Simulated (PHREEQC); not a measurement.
PHREEQC input (ion-association model, phreeqc.dat):

```
SOLUTION 1
  temp 90
  units mol/kgw
  pH 7 charge
  Cl 0.0194
  Pb 0.0097
  Br 0.0043
  K 0.0043
END
```

Output (species under 1e-12 mol/kgw left out):

```
Initial solution 1.

-----------------------------Solution composition------------------------------

	Elements           Molality       Moles

	Br                4.300e-03   4.300e-03
	Cl                1.940e-02   1.940e-02
	K                 4.300e-03   4.300e-03
	Pb                9.700e-03   9.700e-03

----------------------------Description of solution----------------------------

                                       pH  =   5.148      Charge balance
                                       pe  =   4.000
    Specific Conductance (µS/cm,  90°C)  = 5588
                        Density (g/cm³)  =   0.96807
                               Volume (L)  =   1.03629
                        Activity of water  =   0.999
                 Ionic strength (mol/kgw)  =   2.213e-02
                       Mass of water (kg)  =   1.000e+00
                 Total alkalinity (eq/kg)  =  -5.604e-16
                       Temperature (°C)  =  90.00
                  Electrical balance (eq)  =  -3.800e-15
 Percent error, 100*(Cat-|An|)/(Cat+|An|)  =  -0.00
                               Iterations  =   7
                                  Total H  = 1.110124e+02
                                  Total O  = 5.550622e+01

----------------------------Distribution of species----------------------------

                                               Log       Log       Log    mole V
   Species          Molality    Activity  Molality  Activity     Gamma  cm³/mol

   H+              8.168e-06   7.117e-06    -5.088    -5.148    -0.060      0.00
   OH-             6.556e-08   5.529e-08    -7.183    -7.257    -0.074     -4.97
   H2O             5.551e+01   9.995e-01     1.744    -0.000     0.000     18.66
Br            4.300e-03
   Br-             3.325e-03   2.794e-03    -2.478    -2.554    -0.076     24.54
   PbBr+           9.738e-04   8.252e-04    -3.012    -3.083    -0.072     (0)
   PbBr2           4.495e-07   4.518e-07    -6.347    -6.345     0.002     (0)
Cl            1.940e-02
   Cl-             1.473e-02   1.245e-02    -1.832    -1.905    -0.073     17.03
   PbCl+           4.613e-03   3.909e-03    -2.336    -2.408    -0.072      9.20
   PbCl2           2.831e-05   2.846e-05    -4.548    -4.546     0.002     37.74
   PbCl3-          4.614e-07   3.910e-07    -6.336    -6.408    -0.072     69.30
   PbCl4-2         6.810e-09   3.512e-09    -8.167    -8.454    -0.288    104.63
K             4.300e-03
   K+              4.300e-03   3.630e-03    -2.367    -2.440    -0.074     10.16
Pb            9.700e-03
   PbCl+           4.613e-03   3.909e-03    -2.336    -2.408    -0.072      9.20
   Pb+2            4.074e-03   2.101e-03    -2.390    -2.678    -0.288    -16.57
   PbBr+           9.738e-04   8.252e-04    -3.012    -3.083    -0.072     (0)
   PbCl2           2.831e-05   2.846e-05    -4.548    -4.546     0.002     37.74
   PbOH+           6.790e-06   5.754e-06    -5.168    -5.240    -0.072     (0)
   Pb2OH+3         1.201e-06   2.707e-07    -5.921    -6.568    -0.647     (0)
   PbCl3-          4.614e-07   3.910e-07    -6.336    -6.408    -0.072     69.30
   PbBr2           4.495e-07   4.518e-07    -6.347    -6.345     0.002     (0)
   Pb3(OH)4+2      2.765e-08   1.426e-08    -7.558    -7.846    -0.288     (0)
   PbCl4-2         6.810e-09   3.512e-09    -8.167    -8.454    -0.288    104.63
   Pb(OH)2         3.128e-10   3.144e-10    -9.505    -9.503     0.002     (0)

------------------------------Saturation indices-------------------------------

  Phase               SI** log IAP   log K(363 K,   1 atm)

  H2(g)           -18.56    -21.68   -3.12  H2
  H2O(g)           -0.16     -0.00    0.16  H2O
  O2(g)           -28.69    -31.81   -3.11  O2
  Pb(OH)2           1.30      7.62    6.31  Pb(OH)2
  Sylvite          -5.51     -4.35    1.17  KCl

**For a gas, SI = log10(fugacity). Fugacity = pressure * phi / 1 atm.
  For ideal gases, phi = 1.
```

This is a speciation only: nothing precipitates in the calculation. Saturation is exceeded, for instance for Pb(OH)2; the values hold only as long as no solid forms. Constants without temperature data keep their 25 °C values here. Rows of some solids may be left out of the saturation table. The pe isn't typed and stays at its default of 4, so the indices of metals, sulfur and redox gases mean little. The printed conductance leaves out ions that have no diffusion coefficient in the database. Solids whose constants lack an enthalpy keep their 25 °C log K in the table.
